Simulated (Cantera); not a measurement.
Source: NASA polynomial tables (part measured, part estimated), evaluated in Cantera. Values are per mole of reaction as written; species without (g) are pure solids or liquids, kept so even where they would boil at 1 bar.

N2O(g) + Cr2O3 = 2 O2(g) + 2 CrN

```tsv
T (K)	ΔH° (kJ)	ΔS° (J/K)	ΔG° (kJ)	log10 K
723	…	…	…	…
773	…	…	…	…
823	817.7	183.5	666.7	-42.31
873	817.4	183.1	657.5	-39.34
923	817.1	182.8	648.4	-36.69
973	816.8	182.5	639.3	-34.32
1023	816.5	182.1	630.2	-32.18
1073	816.2	181.8	621.1	-30.23
1123	815.8	181.5	612.0	-28.46
1173	…	…	…	…
1223	815.2	181.0	593.8	-25.36
```

Question: What belongs in the gaps?

Answer: 
- 723, ΔH° (kJ): 818.3
- 723, ΔS° (J/K): 184.3
- 723, ΔG° (kJ): 685.1
- 723, log10 K: -49.50
- 773, ΔH° (kJ): 818.0
- 773, ΔS° (J/K): 183.9
- 773, ΔG° (kJ): 675.9
- 773, log10 K: -45.67
- 1173, ΔH° (kJ): 815.5
- 1173, ΔS° (J/K): 181.3
- 1173, ΔG° (kJ): 602.9
- 1173, log10 K: -26.85
